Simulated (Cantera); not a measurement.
A closed system holds: 1 mol Fe3O4, 0.04 mol HCl, a varied amount of N2, held at 0.0200 bar.

Cantera equilibrium calculation (NASA polynomials, part measured and part estimated; ideal gas, pure solids and liquids). Candidate condensed phases: Fe, FeCl2, FeCl3, FeO, Fe(OH)2, Fe(OH)3, Fe2O3, Fe3O4, H2O, NH4Cl; 37 gas species. Mutual solubility and eutectic melting of coexisting phases are not modelled. The tables' stoichiometric FeO is somewhat more stable than real wüstite, so its field is too wide. FeO: taken at fixed stoichiometry. Condensed phases not in the tables: FeOCl. Kinetics and transport are ignored.

Stable condensed phases, one row left out:

```
T in K \ n(N2) in mol
         0.096  0.13  0.17  0.23  0.31  0.42  0.56  0.75     1
   1773      A     A     A     A     A     A     A     A     B
   1673      A     A     A     A     A     A     A     A     A
   1573      A     A     A     A     A     A     A     A     A
   1473      A     A     A     A     A     A     A     A     A
   1373      A     A     A     A     A     A     A     A     A
   1273      C     C     C     C     C     C     C     C     C
   1173      C     C     C     C     C     C     C     C     C
   1073      C     C     C     C     C     C     C     C     C
    973      C     C     C     C     C     C     C     C     C
    773      D     D     C     C     C     C     C     C     C
```

A: Fe3O4; B: FeO + Fe3O4; C: Fe2O3 + Fe3O4; D: FeCl2 + Fe2O3 + Fe3O4.

Problem. Give the row for 873 K.

Solution. 0.096: Fe2O3 + Fe3O4; 0.13: Fe2O3 + Fe3O4; 0.17: Fe2O3 + Fe3O4; 0.23: Fe2O3 + Fe3O4; 0.31: Fe2O3 + Fe3O4; 0.42: Fe2O3 + Fe3O4; 0.56: Fe2O3 + Fe3O4; 0.75: Fe2O3 + Fe3O4; 1: Fe2O3 + Fe3O4.
